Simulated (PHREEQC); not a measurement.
Dissolve 0.0013 mol/kgw H2SiF6 at 20 °C. It is in equilibrium with CO2 at log p = -2 (atm). Otherwise closed; pH follows from the charge balance.

Equilibrium calculation in PHREEQC: ion-association model, wateq4f.dat.

Q: Give the saturation index SI = log(IAP/K) of SiO2(a) (SiO2), Chalcedony (SiO2), Quartz (SiO2), before anything precipitates. Which could form?

A: SiO2(a) -0.66; Chalcedony +0.20; Quartz +0.65. Supersaturated: Chalcedony, Quartz. (pH 2.64.)

SiF6-2 is the database's only silicon fluoride.

A positive SI says that a solid can form, not how fast.
